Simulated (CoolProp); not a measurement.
The fluid at 298.15 K and 5.06 MPa is throttled through a valve to 3.14 MPa with no heat exchange. The same conditions are run with several fluids, on thermodynamics alone (safety and materials aside).

Values from CoolProp's reference Helmholtz-energy equation of state of each fluid (R1224YDZ: Akasaka 2023; R152A: Outcalt 1996; CF3OCH3 (HFE-143m): Akasaka 2012; m-xylene: Zhou 2012; R407C: Lemmon 2003). Blends and air are pseudo-pure fits.

```tsv
fluid	temperature change (K)	final density (kg/m³)
R1224YDZ	+0.5	(withheld)
R152A	+0.3	(withheld)
CF3OCH3 (HFE-143m)	+0.2	(withheld)
m-xylene	(withheld)	861
R407C	(withheld)	1150
```

### Question
What belongs in the gaps?

### Answer

- R1224YDZ, final density (kg/m³): 1370
- R152A, final density (kg/m³): 908
- CF3OCH3 (HFE-143m), final density (kg/m³): 1110
- m-xylene, temperature change (K): +0.9
- R407C, temperature change (K): -0.1
